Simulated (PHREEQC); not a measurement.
A made-up water analysis in mg/kgw, 20 °C, pH 7.32, pe 9.7:

```
constituent          mg/kgw
------------------  -------
Na                      213
K                   0.00692
Ca                      134
Mg                      121
Cl                      491
S(6) as SO4             239
Alkalinity as HCO3      399
Zn                    0.303
Ba                     1.67
B                     0.346
Cu(2)                  4.79
```

Na is adjusted to close the charge balance.
Valence states are taken as typed.

All values are PHREEQC results (ion-association model, wateq4f.dat), not measurements.

**Question.** The ionic strength comes out as 0.0325 mol/kgw. What activity coefficients do Cu+2, Na+, Zn+2, CO3-2, Cl- get?

**Answer.** Cu+2 0.54, Na+ 0.85, Zn+2 0.54, CO3-2 0.53, Cl- 0.84.

No solid was allowed to form. Saturation is exceeded, for instance for Malachite, Barite; the values hold only as long as no solid forms. The database's constant for dissolved Cu(OH)2 is higher than later reviews accept. The database's zinc carbonate complexes are estimates, stronger than later reviews accept.
